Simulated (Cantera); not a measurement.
Feed: 1 mol Ti, 2.2 mol NH₃, 220 mol H₂, held at 18000 Pa.

Equilibrium computed with Cantera from the NASA thermochemical tables; the gas is ideal and each condensed phase is pure. Candidate condensed phases: Ti, TiN; 10 gas species. TiN: taken at fixed stoichiometry. The numbers say what is thermodynamically allowed, not how fast it happens. All values below are at 1375 K.

Base state: H₂ 0.997, N₂ 0.00268 (mole fractions); condensed: TiN(s).

**Question.** What changes in the equilibrium state with this change: NH₃ from 2.2 to 0.25 mol?

**Answer.** 
```tsv
species	before	after
H₂	0.997	1.000
N₂	0.00268	<1e-9
TiN(s), mol	1.00	0.250
Ti(β), mol	0	0.750
```
Mutual solubility and eutectic melting of coexisting phases are not modelled. Condensed phases not in the tables: Ti₂N, N, O or C dissolved in the metal.
